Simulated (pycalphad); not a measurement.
CALPHAD calculation (pycalphad, COST 507 light-alloy database (1999)), 1 atm. The data set is of 1999 and partly superseded. Phase fractions are per mole of atoms.

Question: Give the equilibrium state of Ti-6.056Si (wt.%) at 1450 K.

Answer: 
```
T = 1450.00 K, P = 101325 Pa, N = 1 mol of atoms
G = -95079 J/mol, H = 19200 J/mol, S = 78.81 J/(mol K)  (SER reference)
chemical potentials (J/mol): Ti -78530, Si -245691
phase             fraction      x(Ti)      x(Si)
BCC_A2              0.8084     0.9626     0.0374
SI3TI5              0.1916     0.6411     0.3589
```

Question: Give the equilibrium state of Ti-6.056Si (wt.%) at 1250 K.

Answer: 
```
T = 1250.00 K, P = 101325 Pa, N = 1 mol of atoms
G = -79925 J/mol, H = 11535 J/mol, S = 73.17 J/(mol K)  (SER reference)
chemical potentials (J/mol): Ti -62612, Si -237491
phase             fraction      x(Ti)      x(Si)
BCC_A2              0.6536     0.9810     0.0190
SITI3               0.3464     0.7500     0.2500
```

Database names, with the compositions (at.%) that they take in these runs: SI3TI5: Ti 64 Si 36; SITI3: Ti 75 Si 25. BCC_A2 is bcc.
